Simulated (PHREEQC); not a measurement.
PHREEQC input (ion-association model, phreeqc.dat):

```
SOLUTION 1
  temp 75
  units mol/kgw
  pH 7 charge
  Cl 0.033
  S(6) 0.027066
  Zn 0.027
  Mg 6.6e-05
END
```

Output:

```
Initial solution 1.

-----------------------------Solution composition------------------------------

	Elements           Molality       Moles

	Cl                3.300e-02   3.300e-02
	Mg                6.600e-05   6.600e-05
	S(6)              2.707e-02   2.707e-02
	Zn                2.700e-02   2.700e-02

----------------------------Description of solution----------------------------

                                       pH  =   1.837      Charge balance
                                       pe  =   4.000
    Specific Conductance (µS/cm,  75°C)  = 22929
                        Density (g/cm³)  =   0.97940
                               Volume (L)  =   1.02672
                        Activity of water  =   0.998
                 Ionic strength (mol/kgw)  =   8.283e-02
                       Mass of water (kg)  =   1.000e+00
                 Total alkalinity (eq/kg)  =  -3.300e-02
                       Temperature (°C)  =  75.00
                  Electrical balance (eq)  =   1.466e-14
 Percent error, 100*(Cat-|An|)/(Cat+|An|)  =   0.00
                               Iterations  =   9
                                  Total H  = 1.110454e+02
                                  Total O  = 5.561448e+01

----------------------------Distribution of species----------------------------

                                               Log       Log       Log    mole V
   Species          Molality    Activity  Molality  Activity     Gamma  cm³/mol

   H+              1.778e-02   1.456e-02    -1.750    -1.837    -0.087      0.00
   OH-             1.861e-11   1.407e-11   -10.730   -10.852    -0.121     -3.95
   H2O             5.551e+01   9.984e-01     1.744    -0.001     0.000     18.48
Cl            3.300e-02
   Cl-             2.937e-02   2.235e-02    -1.532    -1.651    -0.119     17.95
   ZnCl+           3.472e-03   2.652e-03    -2.459    -2.576    -0.117     14.37
   ZnCl2           7.231e-05   7.371e-05    -4.141    -4.132     0.008     45.04
   ZnCl3-          3.129e-06   2.390e-06    -5.505    -5.622    -0.117     18.56
   ZnCl4-2         1.029e-07   3.758e-08    -6.988    -7.425    -0.438    149.02
   ZnOHCl          3.321e-10   3.385e-10    -9.479    -9.470     0.008     (0)
H(0)          1.923e-15
   H2              9.615e-16   9.800e-16   -15.017   -15.009     0.008     28.58
Mg            6.600e-05
   Mg+2            4.040e-05   1.582e-05    -4.394    -4.801    -0.407    -22.89
   MgSO4           2.560e-05   2.610e-05    -4.592    -4.583     0.008      6.94
   MgOH+           2.367e-13   1.882e-13   -12.626   -12.725    -0.100     (0)
O(0)          0.000e+00
   O2              0.000e+00   0.000e+00   -48.553   -48.545     0.008     32.99
S(6)          2.707e-02
   HSO4-           1.522e-02   1.176e-02    -1.818    -1.930    -0.112     41.71
   SO4-2           6.446e-03   2.336e-03    -2.191    -2.632    -0.441     16.89
   ZnSO4           4.984e-03   5.080e-03    -2.302    -2.294     0.008     17.05
   Zn(SO4)2-2      1.948e-04   6.936e-05    -3.710    -4.159    -0.449     12.64
   MgSO4           2.560e-05   2.610e-05    -4.592    -4.583     0.008      6.94
Zn            2.700e-02
   Zn+2            1.827e-02   6.672e-03    -1.738    -2.176    -0.438    -27.35
   ZnSO4           4.984e-03   5.080e-03    -2.302    -2.294     0.008     17.05
   ZnCl+           3.472e-03   2.652e-03    -2.459    -2.576    -0.117     14.37
   Zn(SO4)2-2      1.948e-04   6.936e-05    -3.710    -4.159    -0.449     12.64
   ZnCl2           7.231e-05   7.371e-05    -4.141    -4.132     0.008     45.04
   ZnCl3-          3.129e-06   2.390e-06    -5.505    -5.622    -0.117     18.56
   ZnCl4-2         1.029e-07   3.758e-08    -6.988    -7.425    -0.438    149.02
   ZnOH+           1.671e-08   1.291e-08    -7.777    -7.889    -0.112     (0)
   ZnOHCl          3.321e-10   3.385e-10    -9.479    -9.470     0.008     (0)
   Zn(OH)2         3.874e-16   3.949e-16   -15.412   -15.404     0.008     (0)
   Zn(OH)3-        1.108e-25   8.562e-26   -24.955   -25.067    -0.112     (0)
   Zn(OH)4-2       2.613e-36   9.304e-37   -35.583   -36.031    -0.449     (0)

------------------------------Saturation indices-------------------------------

  Phase               SI** log IAP   log K(348 K,   1 atm)

  H2(g)           -11.88    -15.01   -3.13  H2
  H2O(g)           -0.42     -0.00    0.42  H2O
  O2(g)           -45.45    -48.55   -3.10  O2
  Zn(OH)2(e)      -10.00      1.50   11.50  Zn(OH)2

**For a gas, SI = log10(fugacity). Fugacity = pressure * phi / 1 atm.
  For ideal gases, phi = 1.
```

Precipitation was switched off in this run. Complexes and solids missing from the database can't appear. Away from 25 °C the constants follow the database's enthalpies or fits; those with neither stay at their 25 °C values. Rows of some solids may be left out of the saturation table. The pe isn't typed and stays at its default of 4, so the indices of metals, sulfur and redox gases mean little. The printed conductance leaves out ions that have no diffusion coefficient in the database. Solids whose constants lack an enthalpy keep their 25 °C log K in the table.
